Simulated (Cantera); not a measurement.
Predominance diagram of Ca at 650 K against the partial pressures of O2 and Cl2 (log10, bar). Standard-state values (1 bar) from the NASA 1993 polynomials, evaluated with Cantera. Candidates: Ca(s), CaCl2(s), CaO(s). Only these pure phases compete in this equilibrium. Not in the tables: oxide halides.

```
log p(Cl2) \ log p(O2)
        columns: -63, -59.8, -56.6, -53.4, -50.2, -47, -43.8, -40.6, -37.4, -34.2, -31, -27.8, -24.6, -21.4, -18.2, -15, -11.8, -8.6, -5.4, -2.2, 1
      0  A A A A A A A A A A A A A A A A A A A A A
   -3.5  A A A A A A A A A A A A A A A A A A A A A
     -7  A A A A A A A A A A A A A A A A A A A A A
  -10.5  A A A A A A A A A A A A A A A A A A A A B
    -14  A A A A A A A A A A A A A A A A A A B B B
  -17.5  A A A A A A A A A A A A A A A A B B B B B
    -21  A A A A A A A A A A A A A B B B B B B B B
  -24.5  A A A A A A A A A A A B B B B B B B B B B
    -28  A A A A A A A A A B B B B B B B B B B B B
  -31.5  A A A A A A A B B B B B B B B B B B B B B
    -35  A A A A A B B B B B B B B B B B B B B B B
  -38.5  A A A B B B B B B B B B B B B B B B B B B
    -42  B B B B B B B B B B B B B B B B B B B B B
```

A: CaCl2(s); B: CaO(s).
